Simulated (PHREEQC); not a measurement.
A PHREEQC input (ion-association model, phreeqc.dat):

```
SOLUTION 1
  temp 25
  units ug/L
  pH 6.66
  pe 11.6
  Na 0.52
  K 1.78
  Ca 1.63
  Mg 0.0786
  Cl 1.21
  S(6) 4.37 as SO4
  Alkalinity 2.11 as HCO3
  Zn 0.118
  Li 0.0117
  Sr 0.00158
  Pb 0.0421
END
USE solution 1
EQUILIBRIUM_PHASES 1
  Gypsum 0 0
  Celestite 0 0
  CO2(g) -2.5 10
END
```

The run finishes without an error or a warning.

Its last state differs from that of the intended input:

```
quantity                    as run  intended
------------------------  --------  --------
pH                            5.16      5.87
ionic strength (mol/kgw)   7.17e-6  0.000252
HCO3- (mol/kgw)            6.96e-6   3.59e-5
HSO4- (mol/kgw)           3.02e-11   5.64e-9
CO3-2 (mol/kgw)           4.77e-11   1.31e-9
SI of Cerussite (PbCO3)      -6.90     -2.54
SI of Pb(OH)2 (Pb(OH)2)      -7.53     -3.17
```

One thing in the input isn't as intended. What explains the difference?

One answer among several that fit: The fault: the units line changed with the numbers kept. The line should read `units mg/kgw` where the input has `units ug/L`.
